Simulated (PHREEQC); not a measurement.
Synthetic water in mg/kgw, 40 °C, pH 6.53:

| constituent | mg/kgw |
|---|---|
| Na | 6110 |
| K | 201 |
| Ca | 155 |
| Mg | 211 |
| Cl | 9950 |
| S(6) as SO4 | 1550 |
| Alkalinity as HCO3 | 4.75e-05 |
| Br | 218 |

Cl is adjusted to close the charge balance.
Valence states are taken as typed.

Equilibrium calculation in PHREEQC: Pitzer model, pitzer.dat.

Problem. Give the saturation index SI = log(IAP/K) of Sylvite (KCl), Magnesite (MgCO3), Mirabilite (Na2SO4:10H2O), Thenardite (Na2SO4), Kieserite (MgSO4:H2O), before anything precipitates. Which could form?

Solution. Sylvite -4.24; Magnesite -5.08; Mirabilite -3.41; Thenardite -3.67; Kieserite -4.71. All of them are undersaturated.

At this temperature some constants are extrapolated from 25 °C, and those without enthalpy data are left unchanged.

A positive SI says that a solid can form, not how fast.
